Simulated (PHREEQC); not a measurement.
Dissolve 0.002 mol NaAsO2, 0.0014 mol NaOH and 0.088 mol ZnSO4 per kg of water at 30 °C. Closed to the air; pH follows from the charge balance.

All values are PHREEQC results (ion-association model, wateq4f.dat), not measurements.

No solid was allowed to form.

Q: Predict the pH, ionic strength.

A: pH 7.80; ionic strength 0.173 mol/kgw.

Q: In which forms is Na present?

A: Na+ 95 %, NaSO4- 5.1 % of the Na.

Saturation is exceeded, for instance for Zn(OH)2-e, Zn4(OH)6SO4; the values hold only as long as no solid forms. Species that the database lacks are ignored.
